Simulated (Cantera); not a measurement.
A perfectly stirred reactor is fed with 2.85 % C3H8, 20.4 % O2, 76.8 % N2, equivalence ratio 0.70, at 0.500 bar; it is adiabatic with a 523 K inlet, and is followed from long to short residence time, starting on the burning branch (τ in s: 0.029, 0.015, 0.0074, 0.0037, 0.0019, 0.00096, 0.00049, 0.00025, 0.00013, 6.4e-05, 3.2e-05, 1.6e-05, 8.3e-06).

Detailed kinetics in Cantera: GRI-Mech 3.0 (53 species, 325 reactions). GRI-Mech 3.0 was tuned for natural gas; its chemistry of propane as a main component is partial and can be far from experiment.

x: mole fraction; the columns are a selection and need not sum to one.

| τ (s) | T (K) | x C3H8 | x O2 | x H2O2 | x CH2CO | x O |
|---|---|---|---|---|---|---|
| 0.029 | 1989 | 1.16e-6 | 0.0600 | … | 2.03e-6 | 0.00154 |
| 0.015 | 1965 | 1.89e-6 | 0.0606 | … | 3.20e-6 | 0.00214 |
| 0.0074 | 1933 | 3.17e-6 | 0.0614 | … | 5.09e-6 | 0.00296 |
| 0.0037 | 1895 | 5.34e-6 | 0.0624 | … | 7.90e-6 | 0.00392 |
| 0.0019 | 1852 | 9.07e-6 | 0.0637 | … | 1.21e-5 | 0.00490 |
| 0.00096 | 1804 | 1.64e-5 | 0.0655 | … | 1.93e-5 | 0.00580 |
| 0.00049 | 1751 | 3.18e-5 | 0.0682 | … | 3.29e-5 | 0.00628 |
| 0.00025 | 1685 | 7.19e-5 | 0.0733 | … | 6.54e-5 | 0.00582 |
| 0.00013 | 1557 | 0.000290 | 0.0870 | … | 0.000227 | 0.00282 |
| 6.4e-5 | 523 | 0.0285 | 0.204 | <1e-12 | <1e-12 | <1e-12 |
| 3.2e-5 | 523 | 0.0285 | 0.204 | <1e-12 | <1e-12 | <1e-12 |
| 1.6e-5 | 523 | 0.0285 | 0.204 | <1e-12 | <1e-12 | <1e-12 |
| 8.3e-6 | 523 | 0.0285 | 0.204 | <1e-12 | <1e-12 | <1e-12 |

### Question
Fill in the missing entries.

### Answer

- 0.029, x H2O2: 6.96e-8
- 0.015, x H2O2: 8.63e-8
- 0.0074, x H2O2: 1.10e-7
- 0.0037, x H2O2: 1.42e-7
- 0.0019, x H2O2: 1.81e-7
- 0.00096, x H2O2: 2.34e-7
- 0.00049, x H2O2: 3.04e-7
- 0.00025, x H2O2: 4.07e-7
- 0.00013, x H2O2: 7.24e-7
